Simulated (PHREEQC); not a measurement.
Part of a PHREEQC output (ion-association model, phreeqc.dat) (species under 1e-09 mol/kgw left out):

```
Initial solution 1.

-----------------------------Solution composition------------------------------

	Elements           Molality       Moles

	F                 3.988e-02   3.988e-02
	Na                8.800e-04   8.800e-04
	Si                4.700e-07   4.700e-07

----------------------------Description of solution----------------------------

                                       pH  =   2.333      Charge balance
                                       pe  =   4.000
    Specific Conductance (µS/cm,  25°C)  = 1963
                        Density (g/cm³)  =   0.99744
                               Volume (L)  =   1.00339
                        Activity of water  =   0.999
                 Ionic strength (mol/kgw)  =   5.875e-03
                       Mass of water (kg)  =   1.000e+00
                 Total alkalinity (eq/kg)  =  -3.900e-02
                       Temperature (°C)  =  25.00
                  Electrical balance (eq)  =  -1.237e-16
 Percent error, 100*(Cat-|An|)/(Cat+|An|)  =  -0.00
                               Iterations  =  11
                                  Total H  = 1.110514e+02
                                  Total O  = 5.550622e+01

----------------------------Distribution of species----------------------------

                                               Log       Log       Log    mole V
   Species          Molality    Activity  Molality  Activity     Gamma  cm³/mol

   H+              4.997e-03   4.643e-03    -2.301    -2.333    -0.032      0.00
   H2O             5.551e+01   9.992e-01     1.744    -0.000     0.000     18.07
F             3.988e-02
   HF              3.334e-02   3.338e-02    -1.477    -1.477     0.001     12.50
   F-              5.207e-03   4.794e-03    -2.283    -2.319    -0.036     -1.27
   HF2-            6.661e-04   6.140e-04    -3.176    -3.212    -0.035     22.10
   NaF             2.231e-06   2.234e-06    -5.651    -5.651     0.001      7.26
   SiF6-2          4.700e-07   3.414e-07    -6.328    -6.467    -0.139     42.74
Na            8.800e-04
   Na+             8.778e-04   8.099e-04    -3.057    -3.092    -0.035     -1.41
   NaF             2.231e-06   2.234e-06    -5.651    -5.651     0.001      7.26
Si            4.700e-07
   SiF6-2          4.700e-07   3.414e-07    -6.328    -6.467    -0.139     42.74

------------------------------Saturation indices-------------------------------

  Phase               SI** log IAP   log K(298 K,   1 atm)

  Chalcedony       -9.85    -13.40   -3.55  SiO2
  H2(g)           -12.72    -15.82   -3.10  H2
  H2O(g)           -1.50     -0.00    1.50  H2O
  O2(g)           -57.86    -60.75   -2.89  O2
  Quartz           -9.42    -13.40   -3.98  SiO2
  SiO2(a)         -10.69    -13.40   -2.71  SiO2

**For a gas, SI = log10(fugacity). Fugacity = pressure * phi / 1 atm.
  For ideal gases, phi = 1.
```

Question: What share of the F does its main species hold, and what mean charge does dissolved F carry?

Answer: HF holds 84 % of the F; over all its species the charge per F is -0.15.

Precipitation was switched off in this run. SiF6-2 is the database's only silicon fluoride. Rows of some solids may be left out of the saturation table. The pe isn't typed and stays at its default of 4, so the indices of metals, sulfur and redox gases mean little. The printed conductance leaves out ions that have no diffusion coefficient in the database.
